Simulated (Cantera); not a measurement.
A perfectly stirred reactor is fed with C₂H₆ : O₂ : N₂ = 1 : 4.55 : 17.1 (molar parts), at 10.0 bar; it is adiabatic with a 725 K inlet, and is followed from long to short residence time, starting on the burning branch (τ in s: 0.36, 0.088, 0.022, 0.0052, 0.0013, 0.00031, 7.6e-05, 1.8e-05, 4.5e-06).

Cantera simulation using GRI-Mech 3.0 (53 species, 325 reactions); the numbers are that mechanism's predictions, not measurements.

```
quantity                                                                      before                               after
------------------------------------------------  ----------------------------------  ----------------------------------
blow-out, bracketed by the residence times tried  burning at 18.0 µs, out at 4.50 µs  burning at 76.0 µs, out at 18.0 µs
x(C₂H₆) at τ = 0.360 s                                                       8.42e-9                             4.26e-8
x(O₂) at τ = 0.360 s                                                          0.0422                              0.0437
x(OH) at τ = 0.360 s                                                         0.00307                             0.00498
x(H₂O) at τ = 0.360 s                                                          0.127                               0.125
x(N₂O) at τ = 0.360 s                                                        1.15e-6                             3.60e-7
x(C₂H₆) at τ = 1.30 ms                                                       1.99e-6                             7.78e-6
x(O₂) at τ = 1.30 ms                                                          0.0457                              0.0506
x(OH) at τ = 1.30 ms                                                         0.00390                             0.00916
x(H₂O) at τ = 1.30 ms                                                          0.126                               0.117
x(N₂O) at τ = 1.30 ms                                                        1.50e-6                             2.74e-7
```

### Question
Which change was made?
A) O2 4.55 to 6.1 parts
B) O2 4.55 to 2.8 parts
C) pressure from 10.0 bar to 1.00 bar
D) O2 4.55 to 6.5 parts

### Answer
C, pressure from 10.0 bar to 1.00 bar
